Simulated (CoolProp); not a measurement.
A simple Rankine cycle with acetone: condensing at 316.15 K, boiler at 3.63 MPa, turbine inlet 549 K, turbine efficiency 0.65, pump efficiency 0.7, no recuperator. Each further row changes one setting.

Model: reference Helmholtz-energy equation of state, Lemmon 2006, in CoolProp. It is a short technical equation, of lower accuracy than the large ones.

```json
[
 {"case": "as stated", "thermal efficiency (%)": "17.8", "net work (kJ/kg)": "148", "heat in (kJ/kg)": "831", "turbine exit temperature (K)": "423.8", "volume ratio over the turbine": "58.8"},
 {"case": "condensing temperature 308.15 K", "thermal efficiency (%)": "18.6", "net work (kJ/kg)": "158", "heat in (kJ/kg)": "848", "turbine exit temperature (K)": "417.1", "volume ratio over the turbine": "79.1"},
 {"case": "boiler pressure 2.54 MPa", "thermal efficiency (%)": "16.9", "net work (kJ/kg)": "145", "heat in (kJ/kg)": "859", "turbine exit temperature (K)": "442.1", "volume ratio over the turbine": "38.7"},
 {"case": "turbine efficiency 0.55", "thermal efficiency (%)": "14.9", "net work (kJ/kg)": "124", "heat in (kJ/kg)": "831", "turbine exit temperature (K)": "437.8", "volume ratio over the turbine": "60.8"}
]
```
